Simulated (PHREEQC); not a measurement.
Part of a PHREEQC output (ion-association model, wateq4f.dat) (species under 1e-09 mol/kgw left out):

```
Initial solution 1.

-----------------------------Solution composition------------------------------

	Elements           Molality       Moles

	C(4)              3.193e-03   3.193e-03  Equilibrium with CO2(g)
	K                 8.900e-04   8.900e-04
	P                 8.900e-04   8.900e-04
	Si                3.600e-04   3.600e-04
	Tma               4.200e-03   4.200e-03

----------------------------Description of solution----------------------------

                                       pH  =   8.773      Charge balance
                                       pe  =   4.000
                        Activity of water  =   1.000
                 Ionic strength (mol/kgw)  =   6.069e-03
                       Mass of water (kg)  =   1.000e+00
                 Total alkalinity (eq/kg)  =   4.200e-03
                       Total CO2 (mol/kg)  =   3.193e-03
                       Temperature (°C)  =  25.00
                  Electrical balance (eq)  =  -6.939e-18
 Percent error, 100*(Cat-|An|)/(Cat+|An|)  =  -0.00
                               Iterations  =  16
                                  Total H  = 1.110178e+02
                                  Total O  = 5.552079e+01

----------------------------Distribution of species----------------------------

                                               Log       Log       Log    mole V
   Species          Molality    Activity  Molality  Activity     Gamma  cm³/mol

   OH-             6.448e-06   5.929e-06    -5.191    -5.227    -0.036     (0)
   H+              1.819e-09   1.688e-09    -8.740    -8.773    -0.032      0.00
   H2O             5.551e+01   9.998e-01     1.744    -0.000     0.000     18.07
C(4)          3.193e-03
   HCO3-           3.073e-03   2.836e-03    -2.512    -2.547    -0.035     (0)
   CO3-2           1.086e-04   7.877e-05    -3.964    -4.104    -0.140     (0)
   CO2             1.075e-05   1.077e-05    -4.969    -4.968     0.001     (0)
K             8.900e-04
   K+              8.889e-04   8.175e-04    -3.051    -3.088    -0.036     (0)
   KHPO4-          1.086e-06   1.003e-06    -5.964    -5.999    -0.035     (0)
P             8.900e-04
   HPO4-2          8.700e-04   6.290e-04    -3.060    -3.201    -0.141     (0)
   H2PO4-          1.853e-05   1.710e-05    -4.732    -4.767    -0.035     (0)
   KHPO4-          1.086e-06   1.003e-06    -5.964    -5.999    -0.035     (0)
   PO4-3           3.485e-07   1.680e-07    -6.458    -6.775    -0.317     (0)
Si            3.600e-04
   H4SiO4          3.288e-04   3.292e-04    -3.483    -3.483     0.001     (0)
   H3SiO4-         3.124e-05   2.875e-05    -4.505    -4.541    -0.036     (0)
   H2SiO4-2        1.598e-09   1.159e-09    -8.796    -8.936    -0.140     (0)
Tma           4.200e-03
   Tma+            4.200e-03   3.866e-03    -2.377    -2.413    -0.036     (0)

------------------------------Saturation indices-------------------------------

  Phase               SI** log IAP   log K(298 K,   1 atm)

  Chalcedony        0.07     -3.48   -3.55  SiO2
  CO2(g)           -3.50     -4.97   -1.47  CO2
  Cristobalite      0.10     -3.48   -3.59  SiO2
  H2(g)           -25.55    -28.70   -3.15  H2
  H2O(g)           -1.51     -0.00    1.51  H2O
  O2(g)           -32.10    -34.99   -2.89  O2
  Quartz            0.50     -3.48   -3.98  SiO2
  Silicagel        -0.46     -3.48   -3.02  SiO2
  SiO2(a)          -0.77     -3.48   -2.71  SiO2

**For a gas, SI = log10(fugacity). Fugacity = pressure * phi / 1 atm.
  For ideal gases, phi = 1.
```

### Question
What share of the C does its main species hold, and what mean charge does dissolved C carry?

### Answer
HCO3- holds 96 % of the C; over all its species the charge per C is -1.03.

Precipitation was switched off in this run. Saturation is exceeded, for instance for Quartz (slow to form), Chalcedony (slow to form); the values hold only as long as no solid forms. (CH3)4N+ isn't in the database: it is added as a free cation with an ion size of 4 Å. H3PO4, which wateq4f.dat lacks, is added to it with the constant of phreeqc.dat. Rows of some solids may be left out of the saturation table. The pe isn't typed and stays at its default of 4, so the indices of metals, sulfur and redox gases mean little.
